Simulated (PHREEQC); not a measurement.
# Metal-bearing waste water

Make-up at 25 °C: 140 mmol/kgw FeCl3, 0.13 mmol/kgw MgSO4, 5.8 mmol/kgw HCl and 0.13 mmol/kgw Na2SO4. Closed to the air; pH follows from the charge balance.

Computed with PHREEQC (ion-association model, wateq4f.dat).

**Question.** Give the saturation index SI = log(IAP/K) of Fe(OH)3(a) (Fe(OH)3), Hematite (Fe2O3), Goethite (FeOOH), before anything precipitates. Which could form?

**Answer.** Fe(OH)3(a) -2.08; Hematite +9.63; Goethite +3.81. Supersaturated: Hematite, Goethite. (pH 1.80.)
